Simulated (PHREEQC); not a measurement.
City or well water: an equilibrium model

Synthetic water in mg/L, 25 °C, pH 8.17, pe 10.6:

```
constituent          mg/L
------------------  -----
Na                    155
K                   0.049
Ca                   26.4
Mg                   7.63
Cl                   46.5
S(6) as SO4           212
Alkalinity as HCO3    194
Si as SiO2          0.114
```

Valence states are taken as typed.

Computed with PHREEQC (ion-association model, phreeqc.dat).

### Question
Give the saturation index SI = log(IAP/K) of Quartz (SiO2), Gypsum (CaSO4:2H2O), before anything precipitates. Which could form?

### Answer
Quartz -1.75; Gypsum -1.74. All of them are undersaturated. (pH 8.17.)

A positive SI says that a solid can form, not how fast.
